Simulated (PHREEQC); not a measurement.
PHREEQC input (ion-association model, phreeqc.dat):

```
SOLUTION 1
  temp 25
  units mmol/kgw
  pH 7 charge
  K 1.6
  Si 0.086
END
```

Output:

```
Initial solution 1.

-----------------------------Solution composition------------------------------

	Elements           Molality       Moles

	K                 1.600e-03   1.600e-03
	Si                8.600e-05   8.600e-05

----------------------------Description of solution----------------------------

                                       pH  =  11.156      Charge balance
                                       pe  =   4.000
    Specific Conductance (µS/cm,  25°C)  = 405
                        Density (g/cm³)  =   0.99713
                               Volume (L)  =   1.00298
                        Activity of water  =   1.000
                 Ionic strength (mol/kgw)  =   1.601e-03
                       Mass of water (kg)  =   1.000e+00
                 Total alkalinity (eq/kg)  =   1.600e-03
                       Temperature (°C)  =  25.00
                  Electrical balance (eq)  =  -5.658e-13
 Percent error, 100*(Cat-|An|)/(Cat+|An|)  =  -0.00
                               Iterations  =   9
                                  Total H  = 1.110142e+02
                                  Total O  = 5.550808e+01

----------------------------Distribution of species----------------------------

                                               Log       Log       Log    mole V
   Species          Molality    Activity  Molality  Activity     Gamma  cm³/mol

   OH-             1.517e-03   1.450e-03    -2.819    -2.839    -0.020     -4.10
   H+              7.279e-12   6.979e-12   -11.138   -11.156    -0.018      0.00
   H2O             5.551e+01   9.999e-01     1.744    -0.000     0.000     18.07
H(0)          6.894e-34
   H2              3.447e-34   3.448e-34   -33.463   -33.462     0.000     28.61
K             1.600e-03
   K+              1.600e-03   1.530e-03    -2.796    -2.815    -0.019      9.02
O(0)          7.008e-26
   O2              3.504e-26   3.505e-26   -25.455   -25.455     0.000     30.40
Si            8.600e-05
   H3SiO4-         8.141e-05   7.786e-05    -4.089    -4.109    -0.019     27.98
   H4SiO4          3.684e-06   3.685e-06    -5.434    -5.434     0.000     52.08
   H2SiO4-2        9.044e-07   7.588e-07    -6.044    -6.120    -0.076     (0)

------------------------------Saturation indices-------------------------------

  Phase               SI** log IAP   log K(298 K,   1 atm)

  Chalcedony       -1.88     -5.43   -3.55  SiO2
  H2(g)           -30.36    -33.46   -3.10  H2
  H2O(g)           -1.50     -0.00    1.50  H2O
  O2(g)           -22.56    -25.46   -2.89  O2
  Quartz           -1.45     -5.43   -3.98  SiO2
  SiO2(a)          -2.72     -5.43   -2.71  SiO2

**For a gas, SI = log10(fugacity). Fugacity = pressure * phi / 1 atm.
  For ideal gases, phi = 1.
```

This is a speciation only: nothing precipitates in the calculation. Rows of some solids may be left out of the saturation table. The pe isn't typed and stays at its default of 4, so the indices of metals, sulfur and redox gases mean little. The printed conductance leaves out ions that have no diffusion coefficient in the database.
